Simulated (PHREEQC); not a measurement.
Part of a PHREEQC output (ion-association model, wateq4f.dat) (species under 1e-09 mol/kgw left out):

```
Initial solution 1.

-----------------------------Solution composition------------------------------

	Elements           Molality       Moles

	Cl                7.600e-03   7.600e-03
	S(6)              4.300e-05   4.300e-05
	Zn                4.300e-05   4.300e-05

----------------------------Description of solution----------------------------

                                       pH  =   2.160      Charge balance
                                       pe  =   4.000
                        Activity of water  =   1.000
                 Ionic strength (mol/kgw)  =   7.709e-03
                       Mass of water (kg)  =   1.000e+00
                 Total alkalinity (eq/kg)  =  -7.600e-03
                       Temperature (°C)  =  75.00
                  Electrical balance (eq)  =   9.955e-16
 Percent error, 100*(Cat-|An|)/(Cat+|An|)  =   0.00
                               Iterations  =  10
                                  Total H  = 1.110200e+02
                                  Total O  = 5.550639e+01

----------------------------Distribution of species----------------------------

                                               Log       Log       Log    mole V
   Species          Molality    Activity  Molality  Activity     Gamma  cm³/mol

   H+              7.573e-03   6.920e-03    -2.121    -2.160    -0.039      0.00
   H2O             5.551e+01   9.997e-01     1.744    -0.000     0.000     18.48
Cl            7.600e-03
   Cl-             7.596e-03   6.852e-03    -2.119    -2.164    -0.045     (0)
   ZnCl+           3.598e-06   3.249e-06    -5.444    -5.488    -0.044     (0)
   ZnCl2           2.764e-08   2.769e-08    -7.559    -7.558     0.001     (0)
S(6)          4.300e-05
   HSO4-           2.745e-05   2.482e-05    -4.561    -4.605    -0.044     (0)
   SO4-2           1.546e-05   1.038e-05    -4.811    -4.984    -0.173     (0)
   ZnSO4           9.002e-08   9.018e-08    -7.046    -7.045     0.001     (0)
Zn            4.300e-05
   Zn+2            3.928e-05   2.666e-05    -4.406    -4.574    -0.168     (0)
   ZnCl+           3.598e-06   3.249e-06    -5.444    -5.488    -0.044     (0)
   ZnSO4           9.002e-08   9.018e-08    -7.046    -7.045     0.001     (0)
   ZnCl2           2.764e-08   2.769e-08    -7.559    -7.558     0.001     (0)

------------------------------Saturation indices-------------------------------

  Phase               SI** log IAP   log K(348 K,   1 atm)

  Bianchite        -7.78     -9.56   -1.78  ZnSO4:6H2O
  Goslarite        -7.95     -9.56   -1.61  ZnSO4:7H2O
  H2(g)           -12.32    -15.65   -3.34  H2
  H2O(g)           -0.40     -0.00    0.40  H2O
  O2(g)           -44.15    -47.25   -3.10  O2
  Zincite(c)       -9.09     -0.25    8.84  ZnO
  Zincosite       -10.55     -9.56    0.99  ZnSO4
  Zn(OH)2-a       -12.70     -0.25   12.45  Zn(OH)2
  Zn(OH)2-b       -12.00     -0.25   11.75  Zn(OH)2
  Zn(OH)2-c       -12.45     -0.25   12.20  Zn(OH)2
  Zn(OH)2-e       -11.75     -0.25   11.50  Zn(OH)2
  Zn(OH)2-g       -11.96     -0.25   11.71  Zn(OH)2
  Zn2(OH)2SO4     -17.31     -9.81    7.50  Zn2(OH)2SO4
  Zn2(OH)3Cl      -20.03     -4.83   15.20  Zn2(OH)3Cl
  Zn3O(SO4)2      -31.86    -19.37   12.49  ZnO:2ZnSO4
  Zn4(OH)6SO4     -38.72    -10.32   28.40  Zn4(OH)6SO4
  Zn5(OH)8Cl2     -48.42     -9.92   38.50  Zn5(OH)8Cl2
  ZnCl2           -14.09     -8.90    5.19  ZnCl2
  ZnMetal         -34.46    -12.57   21.89  Zn
  ZnO(a)          -11.56     -0.25   11.31  ZnO
  ZnSO4:H2O        -7.87     -9.56   -1.69  ZnSO4:H2O

**For a gas, SI = log10(fugacity). Fugacity = pressure * phi / 1 atm.
  For ideal gases, phi = 1.
```

### Question
What share of the S does its main species hold, and what mean charge does dissolved S carry?

### Answer
HSO4- holds 64 % of the S; over all its species the charge per S is -1.36.

This is a speciation only: nothing precipitates in the calculation. Constants without temperature data keep their 25 °C values here. Rows of some solids may be left out of the saturation table. The pe isn't typed and stays at its default of 4, so the indices of metals, sulfur and redox gases mean little. Solids whose constants lack an enthalpy keep their 25 °C log K in the table.
